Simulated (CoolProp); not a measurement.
CHF3 (R23) at 298.15 K and 1.43 MPa is compressed adiabatically to 3.33 MPa with isentropic efficiency 0.8. Each further row changes one setting.

Values from CoolProp's reference Helmholtz-energy equation of state, Penoncello 2003.

| case | work (kJ/kg) | final temperature (K) | final density (kg/m³) |
|---|---|---|---|
| as stated | 34.9 | 354.4 | ___ |
| efficiency 1 | 27.9 | 347.4 | ___ |
| efficiency 0.65 | 42.9 | 362.6 | ___ |

Q: Fill in the missing entries.

A: 
- as stated, final density (kg/m³): 92.6
- efficiency 1, final density (kg/m³): 95.9
- efficiency 0.65, final density (kg/m³): 89.1
